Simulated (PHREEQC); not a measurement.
0.01 g of hydrous ferric oxide (600 m²/g; 0.2 weak and 0.005 strong sites per Fe, Dzombak-Morel constants, diffuse double layer) in 1 kg of water with 0.001 mol/kgw of an inert sodium salt and 2.7e-07 mol/kgw NaAsO2, at 25 °C; the pH is set by adding NaOH or the inert anion's acid. No oxygen is let in. CO2 from the air is kept out. Precipitation was switched off in this run.

The series has 17 steps of pH, from 4 to 12.

The numbers come from PHREEQC with the ion-association model, wateq4f.dat.

Near which pH is half of the As sorbed, and on which side is more sorbed?

Near pH 9.7, with more sorbed at lower pH.

Complexes and solids missing from the database can't appear.
